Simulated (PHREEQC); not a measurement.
PHREEQC input (ion-association model, phreeqc.dat):

```
SOLUTION 1
  temp 25
  units mmol/kgw
  pH 7 charge
  Cl 8
  Na 2.6
  Fe(2) 2.6
  Li 0.2
END
```

Output (species under 1e-10 mol/kgw left out):

```
Initial solution 1.

-----------------------------Solution composition------------------------------

	Elements           Molality       Moles

	Cl                8.000e-03   8.000e-03
	Fe(2)             2.600e-03   2.600e-03
	Li                2.000e-04   2.000e-04
	Na                2.600e-03   2.600e-03

----------------------------Description of solution----------------------------

                                       pH  =   6.125      Charge balance
                                       pe  =   4.000
    Specific Conductance (µS/cm,  25°C)  = 935
                        Density (g/cm³)  =   0.99745
                               Volume (L)  =   1.00305
                        Activity of water  =   1.000
                 Ionic strength (mol/kgw)  =   1.056e-02
                       Mass of water (kg)  =   1.000e+00
                 Total alkalinity (eq/kg)  =   2.359e-13
                       Temperature (°C)  =  25.00
                  Electrical balance (eq)  =   3.242e-11
 Percent error, 100*(Cat-|An|)/(Cat+|An|)  =   0.00
                               Iterations  =   4
                                  Total H  = 1.110124e+02
                                  Total O  = 5.550622e+01

----------------------------Distribution of species----------------------------

                                               Log       Log       Log    mole V
   Species          Molality    Activity  Molality  Activity     Gamma  cm³/mol

   H+              8.225e-07   7.498e-07    -6.085    -6.125    -0.040      0.00
   OH-             1.503e-08   1.350e-08    -7.823    -7.870    -0.047     -4.03
   H2O             5.551e+01   9.998e-01     1.744    -0.000     0.000     18.07
Cl            8.000e-03
   Cl-             7.981e-03   7.170e-03    -2.098    -2.144    -0.047     18.14
   FeCl+           1.900e-05   1.709e-05    -4.721    -4.767    -0.046     (0)
Fe(2)         2.600e-03
   Fe+2            2.580e-03   1.727e-03    -2.588    -2.763    -0.174    -21.92
   FeCl+           1.900e-05   1.709e-05    -4.721    -4.767    -0.046     (0)
   FeOH+           8.075e-07   7.282e-07    -6.093    -6.138    -0.045     (0)
Li            2.000e-04
   Li+             2.000e-04   1.809e-04    -3.699    -3.743    -0.044     -1.34
Na            2.600e-03
   Na+             2.600e-03   2.343e-03    -2.585    -2.630    -0.045     -1.38

------------------------------Saturation indices-------------------------------

  Phase               SI** log IAP   log K(298 K,   1 atm)

  H2(g)           -20.30    -23.40   -3.10  H2
  H2O(g)           -1.50     -0.00    1.50  H2O
  Halite           -6.34     -4.77    1.57  NaCl
  O2(g)           -42.69    -45.58   -2.89  O2

**For a gas, SI = log10(fugacity). Fugacity = pressure * phi / 1 atm.
  For ideal gases, phi = 1.
```

No solid was allowed to form. Rows of some solids may be left out of the saturation table. The pe isn't typed and stays at its default of 4, so the indices of metals, sulfur and redox gases mean little.
